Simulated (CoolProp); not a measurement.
The fluid at 342.53 K and 2.57 MPa flows at 0.15 m/s in a round tube of 10 mm bore and 15 µm roughness, fully developed (64/Re and Nu = 3.66 if laminar; Colebrook and Gnielinski if turbulent). The same conditions are run with several fluids, on thermodynamics alone (safety and materials aside).

Computed with CoolProp (reference Helmholtz-energy equation of state of each fluid (propylene: Lemmon 2013; CHF3 (R23): Penoncello 2003; CF4 (R14): Platzer 1990; C2F6 (R116): Lemmon 2006; methane: Setzmann 1991)). The equations of Platzer and Polt are older, rougher fits.

| fluid | Reynolds number | Darcy friction factor | pressure drop (Pa/m) | heat-transfer coefficient (W/(m² K)) | mass flow (kg/h) |
|---|---|---|---|---|---|
| propylene | ? | ? | 2.20 | 79.6 | ? |
| CHF3 (R23) | ? | 0.0370 | 3.01 | 43.5 | 3.07 |
| CF4 (R14) | 6090 | 0.0371 | ? | 44.2 | 3.55 |
| C2F6 (R116) | 12500 | 0.0316 | 5.38 | 84.6 | ? |
| methane | ? | 0.0371 | 0.620 | ? | 0.629 |

Q: Some entries are withheld; supply them.

A: 
- propylene, Reynolds number: 7050
- propylene, Darcy friction factor: 0.0358
- propylene, mass flow (kg/h): 2.32
- CHF3 (R23), Reynolds number: 6200
- CF4 (R14), pressure drop (Pa/m): 3.50
- C2F6 (R116), mass flow (kg/h): 6.42
- methane, Reynolds number: 1720
- methane, heat-transfer coefficient (W/(m² K)): 15.4

Transport values come from each fluid's own correlations; those of propylene, CF4 (R14), C2F6 (R116) are estimates that may be off by 10 % or more.
